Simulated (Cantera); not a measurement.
Premixed flame

A freely propagating, adiabatic, planar premixed flame of 6.54 % C₂H₆, 17.6 % O₂, 75.9 % N₂, equivalence ratio 1.3, unburnt at 700 K and 100.0 Torr; unity-Lewis-number transport, grid criteria slope 0.08 and curve 0.16, no radiation.

Detailed kinetics in Cantera: GRI-Mech 3.0 (53 species, 325 reactions). Unity Lewis numbers drop preferential diffusion, which matters most where H2 and H carry the flame. Burning velocities carry a grid error of a few per cent, more on coarse grids.

| z (mm) | T (K) | u (m/s) | x C₂H₆ | x O₂ | x CH₄ | x H₂ | x CO₂ | x CO |
|---|---|---|---|---|---|---|---|---|
| -7.80 | 700 | 1.14 | 0.0654 | 0.176 | 1.48e-6 | 1.76e-5 | 8.90e-6 | 2.56e-5 |
| -5.20 | 704 | 1.15 | 0.0651 | 0.175 | 1.41e-5 | 0.000168 | 8.51e-5 | 0.000245 |
| -3.90 | 716 | 1.17 | 0.0642 | 0.174 | 6.04e-5 | 0.000718 | 0.000364 | 0.00105 |
| -2.60 | 789 | 1.29 | 0.0589 | 0.164 | 0.000334 | 0.00398 | 0.00201 | 0.00579 |
| -1.30 | 1146 | 1.94 | 0.0330 | 0.118 | 0.00169 | 0.0204 | 0.0105 | 0.0300 |
| -0.650 | 1495 | 2.62 | 0.0110 | 0.0724 | 0.00248 | 0.0354 | 0.0194 | 0.0545 |
| 0 | 1836 | 3.30 | 0.000407 | 0.0296 | 0.00103 | 0.0414 | 0.0301 | 0.0758 |
| 0.650 | 1959 | 3.54 | 6.74e-7 | 0.0111 | 6.77e-5 | 0.0351 | 0.0396 | 0.0769 |
| 1.30 | 1979 | 3.58 | <1e-8 | 0.00673 | 2.15e-6 | 0.0336 | 0.0455 | 0.0721 |
| 2.60 | 1992 | 3.60 | <1e-8 | 0.00534 | <1e-8 | 0.0350 | 0.0501 | 0.0676 |
| 5.20 | 2008 | 3.62 | <1e-8 | 0.00485 | <1e-8 | 0.0355 | 0.0515 | 0.0664 |
| 10.4 | 2032 | 3.66 | <1e-8 | 0.00434 | <1e-8 | 0.0352 | 0.0518 | 0.0663 |
| 20.8 | 2070 | 3.72 | <1e-8 | 0.00359 | <1e-8 | 0.0347 | 0.0522 | 0.0663 |
x: mole fraction of selected species; z is measured from the peak of heat release.

The laminar burning velocity is 114 cm/s and the thermal thickness is 2.60 mm. The peak x(CH₄) is 0.00248 and the peak x(H₂) is 0.0418. The peak x(CO) is 0.0784. The grid points is 152.
